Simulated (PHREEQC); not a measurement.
Consider water at 25 °C with 27 mmol/kgw Na2S, 0.8 mmol/kgw NaHCO3, 0.23 mmol/kgw NaAsO2 and 18 mmol/kgw H2SO4. Closed to the air; pH follows from the charge balance.

Model: ion-association model, wateq4f.dat, run in PHREEQC.

The ionic strength comes out as 0.0694 mol/kgw. What activity coefficients do HCO3-, SO4-2, AsS(OH)(HS)-, Na+, HS- get?

HCO3- 0.81, SO4-2 0.42, AsS(OH)(HS)- 0.81, Na+ 0.80, HS- 0.79.

Precipitation was switched off in this run. Complexes and solids missing from the database can't appear. The polysulfide entries of wateq4f.dat were taken out for this run.
